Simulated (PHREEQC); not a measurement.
PHREEQC input (ion-association model, wateq4f.dat):

```
SOLUTION 1
  temp 59
  units mol/kgw
  pH 7 charge
  S(6) 0.2961
  Li 0.0042
  Mn(2) 0.21
END
```

Output (species under 1e-08 mol/kgw left out):

```
Initial solution 1.

-----------------------------Solution composition------------------------------

	Elements           Molality       Moles

	Li                4.200e-03   4.200e-03
	Mn(2)             2.100e-01   2.100e-01
	S(6)              2.961e-01   2.961e-01

----------------------------Description of solution----------------------------

                                       pH  =   1.536      Charge balance
                                       pe  =   4.000
                        Activity of water  =   0.992
                 Ionic strength (mol/kgw)  =   4.388e-01
                       Mass of water (kg)  =   1.000e+00
                 Total alkalinity (eq/kg)  =  -1.680e-01
                       Temperature (°C)  =  59.00
                  Electrical balance (eq)  =  -1.014e-09
 Percent error, 100*(Cat-|An|)/(Cat+|An|)  =  -0.00
                               Iterations  =  10
                                  Total H  = 1.111804e+02
                                  Total O  = 5.669062e+01

----------------------------Distribution of species----------------------------

                                               Log       Log       Log    mole V
   Species          Molality    Activity  Molality  Activity     Gamma  cm³/mol

   H+              3.845e-02   2.913e-02    -1.415    -1.536    -0.121      0.00
   H2O             5.551e+01   9.924e-01     1.744    -0.003     0.000     18.31
Li            4.200e-03
   Li+             3.964e-03   2.774e-03    -2.402    -2.557    -0.155     (0)
   LiSO4-          2.364e-04   1.594e-04    -3.626    -3.798    -0.171     (0)
Mn(2)         2.100e-01
   Mn+2            1.100e-01   2.640e-02    -0.958    -1.578    -0.620     (0)
   MnSO4           9.997e-02   1.106e-01    -1.000    -0.956     0.044     (0)
S(6)          2.961e-01
   HSO4-           1.296e-01   8.545e-02    -0.888    -1.068    -0.181     (0)
   MnSO4           9.997e-02   1.106e-01    -1.000    -0.956     0.044     (0)
   SO4-2           6.634e-02   1.316e-02    -1.178    -1.881    -0.703     (0)
   LiSO4-          2.364e-04   1.594e-04    -3.626    -3.798    -0.171     (0)

------------------------------Saturation indices-------------------------------

  Phase               SI** log IAP   log K(332 K,   1 atm)

  Birnessite      -31.04     12.56   43.60  MnO2
  H2(g)           -11.07    -14.35   -3.28  H2
  H2O(g)           -0.72     -0.00    0.72  H2O
  Hausmannite     -37.94     15.54   53.48  Mn3O4
  Manganite       -18.32      7.02   25.34  MnOOH
  MnSO4            -4.97     -3.46    1.51  MnSO4
  Nsutite         -30.01     12.56   42.56  MnO2
  O2(g)           -50.77    -53.83   -3.06  O2
  Pyrochroite     -13.71      1.49   15.20  Mn(OH)2
  Pyrolusite      -23.94     12.56   36.49  MnO2

**For a gas, SI = log10(fugacity). Fugacity = pressure * phi / 1 atm.
  For ideal gases, phi = 1.
```

Precipitation was switched off in this run. Complexes and solids missing from the database can't appear. At this temperature some constants are extrapolated from 25 °C, and those without enthalpy data are left unchanged. Rows of some solids may be left out of the saturation table. The pe isn't typed and stays at its default of 4, so the indices of metals, sulfur and redox gases mean little. Solids whose constants lack an enthalpy keep their 25 °C log K in the table.
